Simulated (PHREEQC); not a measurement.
PHREEQC input (ion-association model, phreeqc.dat):

```
SOLUTION 1
  temp 40
  units mmol/kgw
  pH 7 charge
END
USE solution 1
INCREMENTAL_REACTIONS true
KINETICS 1
  Quartz
    -formula SiO2
    -m0 0.025
    -parms 86 1
  -steps 400000 234000 366000 590000 930000 1.48e+06 2.34e+06 3.66e+06 5.9e+06 9.3e+06 1.48e+07 2.34e+07 3.66e+07 5.9e+07 9.3e+07 1.48e+08
  -cvode true
EQUILIBRIUM_PHASES 1
  O2(g) -0.68 10
SELECTED_OUTPUT 1
  -reset false
  -pH true
  -pe true
  -ionic_strength true
  -water true
  -kinetic_reactants Quartz
  -totals Si
  -molalities H+ H4SiO4 OH- O2 H3SiO4- H2SiO4-2
  -saturation_indices Quartz
PRINT
  -reset false
END
```

Selected output (columns that matter, 12 of 16 rows; time (s) added in front):

```
time (s)	pH	mu	Si	m_H+	m_H4SiO4	m_OH-	si_Quartz	k_Quartz	dk_Quartz
400000	6.7665	1.7127e-07	9.9375e-08	1.7127e-07	9.9238e-08	1.7113e-07	-3.2332	0.025	-9.9375e-08
634000	6.7664	1.7131e-07	1.5749e-07	1.7131e-07	1.5728e-07	1.7109e-07	-3.0332	0.025	-5.8118e-08
1.59e+06	6.766	1.7147e-07	3.9468e-07	1.7147e-07	3.9413e-07	1.7093e-07	-2.6343	0.025	-1.4633e-07
2.52e+06	6.7656	1.7163e-07	6.2507e-07	1.7163e-07	6.242e-07	1.7077e-07	-2.4346	0.024999	-2.3039e-07
4e+06	6.765	1.7188e-07	9.9106e-07	1.7188e-07	9.8969e-07	1.7052e-07	-2.2344	0.024999	-3.6599e-07
1e+07	6.7624	1.729e-07	2.4667e-06	1.729e-07	2.4634e-06	1.6952e-07	-1.8384	0.024998	-8.9859e-07
1.59e+07	6.76	1.7388e-07	3.9052e-06	1.7388e-07	3.8999e-06	1.6856e-07	-1.6388	0.024996	-1.4385e-06
4e+07	6.7504	1.7775e-07	9.6541e-06	1.7775e-07	9.6413e-06	1.6489e-07	-1.2458	0.02499	-3.5064e-06
6.34e+07	6.7418	1.8131e-07	1.5045e-05	1.8131e-07	1.5026e-05	1.6165e-07	-1.0531	0.024985	-5.3911e-06
1e+08	6.7295	1.8651e-07	2.3116e-05	1.8651e-07	2.3087e-05	1.5715e-07	-0.8665	0.024977	-8.0706e-06
2.52e+08	6.6901	2.0426e-07	5.2368e-05	2.0426e-07	5.2307e-05	1.435e-07	-0.5113	0.024948	-1.7118e-05
4e+08	6.6635	2.1712e-07	7.5232e-05	2.1712e-07	7.515e-05	1.3501e-07	-0.354	0.024925	-2.2864e-05
```

Complexes and solids missing from the database can't appear. At this temperature some constants are extrapolated from 25 °C, and those without enthalpy data are left unchanged.
